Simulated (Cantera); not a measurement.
Charge: 1 mol FeS, 8.3 mol H2, 14 mol N2.

Cantera equilibrium calculation (NASA polynomials, part measured and part estimated; ideal gas, pure solids and liquids). Candidate condensed phases: Fe, FeS, FeS2, S; 16 gas species. Metal and sulfide melt together well below either melting point, which pure phases cannot show. Mutual solubility and eutectic melting of coexisting phases are not modelled. FeS: taken at fixed stoichiometry. Rates play no part.

Problem. What condenses at these points (T in °C, P in Pa): (1250, 32); (1000, 320000); (950, 10); (600, 320); (1100, 100000)?

Solution. 
```
T (°C)  P in Pa  condensed phases  Fe condensed (%)
------  -------  ----------------  ----------------
1250         32                Fe              98.3
1000     320000          Fe + FeS             100.0
950          10          Fe + FeS             100.0
600         320          Fe + FeS             100.0
1100     100000          Fe + FeS             100.0
```
